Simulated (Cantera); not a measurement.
What does this Cantera script print?

```python
import numpy as np
import cantera as ct

gas_names = """
    C CF CF2 CF3 CF4 CH CHF3 CH2 CH2F2 CH3 CH3F CH4 C2 C2F2 C2F4 C2H C2HF C2H2,acetylene C2H2,vinylidene
    C2H3,vinyl C2H4 C2H5 C2H6 C3 C3H3,propargyl C3H4,allene C3H4,propyne C3H4,cyclo- C3H5,allyl
    C3H6,propylene C3H6,cyclo- C3H7,n-propyl C3H7,i-propyl C3H8 C4 C4H2 C4H4,1,3-cyclo- C4H6,butadiene
    C4H6,2-butyne C4H6,cyclo- C4H8,1-butene C4H8,cis2-buten C4H8,tr2-butene C4H8,isobutene C4H8,cyclo-
    C4H9,n-butyl C4H9,i-butyl C4H9,s-butyl C4H9,t-butyl C4H10,isobutane C4H10,n-butane C5 C5H6,1,3cyclo-
    C5H8,cyclo- C5H10,1-pentene C5H10,cyclo- C5H11,pentyl C5H11,t-pentyl C5H12,n-pentane C5H12,i-pentane
    CH3C(CH3)2CH3 C6H2 C6H5,phenyl C6H6 C6H10,cyclo- C6H12,1-hexene C6H12,cyclo- C6H13,n-hexyl
    C7H7,benzyl C7H8 C7H14,1-heptene C7H15,n-heptyl C7H16,n-heptane C8H8,styrene C8H10,ethylbenz
    C8H16,1-octene C8H17,n-octyl C8H18,isooctane C8H18,n-octane C9H19,n-nonyl C10H8,naphthale
    C10H21,n-decyl C12H9,o-bipheny C12H10,bipheny F F2 H HF H2 H2F2 H3F3 H4F4 H5F5 H6F6 H7F7
""".split()
cond_names = """
    C(gr) C6H6(L) C7H8(L) C8H18(L),n-octa
""".split()


def load(file, names, dense=False):
    # The tables refer to 1 bar. Condensed volumes are neglected.
    table = {s.name: s for s in ct.Species.list_from_file(file)}
    out = []
    for n in names:
        d = dict(table[n].input_data)
        d["thermo"] = dict(d["thermo"], **{"reference-pressure": 1e5})
        if dense:
            d["equation-of-state"] = {"model": "constant-volume", "density": "1e6 g/cm^3"}
        out.append(ct.Species.from_dict(d))
    return out


gas = ct.Solution(thermo="ideal-gas", species=load("nasa_gas.yaml", gas_names))
cond = {s.name: ct.Solution(thermo="fixed-stoichiometry", species=[s], name=s.name)
        for s in load("nasa_condensed.yaml", cond_names, dense=True)}
atoms = {
    'CH2F2': {'C': 1, 'H': 2, 'F': 2},
    'H2': {'H': 2},
}
top_T = {'C(gr)': 4500}  # K; cautious upper limits of use, not melting points


def equilibrate(T, P, feed):
    n = {}
    for name, mol in feed.items():
        for a, k in atoms[name].items():
            n[a] = n.get(a, 0.0) + k * mol
    gas.TPX = T, P, n
    mass = sum(n.values()) * gas.mean_molecular_weight
    gas.equilibrate("TP")
    valid = [c for c in cond.values() if c.min_temp <= T <= top_T.get(c.name, c.max_temp)]
    mix = ct.Mixture([(gas, mass / gas.mean_molecular_weight)] + [(c, 0.0) for c in valid])
    mix.T, mix.P = T, P
    mix.equilibrate("TP", solver="vcs", rtol=1e-11, max_steps=5000)
    return mix


results = []
feed = {'CH2F2': 1, 'H2': 7.5}  # mol
P = 1000  # Pa
for T in [1998, 2098, 2198, 2298, 2398, 2498, 2598, 2698, 2798, 2898, 2998, 3098, 3198]:
    mix = equilibrate(T, P, feed)
    results.append((T, P, feed, dict(zip(mix.species_names, mix.species_moles))))

top = {s: max(r[3][s] / sum(r[3][g] for g in gas_names) for r in results) for s in gas_names}
cols = sorted((s for s in top if top[s] > 1e-05), key=lambda s: -top[s])[:7]
seen = [c for c in cond_names if any(r[3].get(c, 0) > 1e-12 for r in results)]
print("log10 of partial pressures in bar; condensed amounts in mol")
print(f"{'T/K':>10s}" + "".join(f"{s[:9]:>10s}" for s in cols + seen))
for T, P, feed, n in results:
    ng = sum(n[g] for g in gas_names)
    print(f"{T:10.4g}" + "".join(f"{np.log10(max(n[s] / ng * P / 1e5, 1e-99)):10.3f}" for s in cols)
          + "".join(f"{n.get(c, 0):10.4g}" for c in seen))
```

Output:

```
log10 of partial pressures in bar; condensed amounts in mol
       T/K        H2         H        HF        C3 C2H2,acet         C         F     C(gr)
      1998    -2.110    -3.850    -2.680   -10.579    -5.230   -10.535    -7.809    0.9887
      2098    -2.117    -3.570    -2.683    -9.559    -4.962    -9.643    -7.357    0.9789
      2198    -2.128    -3.318    -2.687    -8.635    -4.724    -8.832    -6.946     0.963
      2298    -2.146    -3.092    -2.695    -7.793    -4.515    -8.092    -6.569    0.9389
      2398    -2.174    -2.890    -2.706    -7.023    -4.335    -7.414    -6.221     0.904
      2498    -2.216    -2.711    -2.722    -6.317    -4.185    -6.791    -5.899    0.8561
      2598    -2.274    -2.556    -2.743    -5.667    -4.068    -6.216    -5.598    0.7911
      2698    -2.355    -2.426    -2.769    -5.067    -3.985    -5.684    -5.313    0.6952
      2798    -2.461    -2.321    -2.801    -4.511    -3.941    -5.191    -5.039     0.518
      2898    -2.599    -2.242    -2.839    -3.995    -3.939    -4.732    -4.773   0.08864
      2998    -2.754    -2.181    -2.876    -3.884    -4.209    -4.426    -4.513         0
      3098    -2.929    -2.140    -2.912    -3.885    -4.561    -4.176    -4.256         0
      3198    -3.118    -2.113    -2.951    -3.933    -4.947    -3.956    -4.007         0
```

Method: chemical equilibrium by Gibbs-energy minimisation in Cantera with the NASA 1993 tables (ideal gas, pure condensed phases).
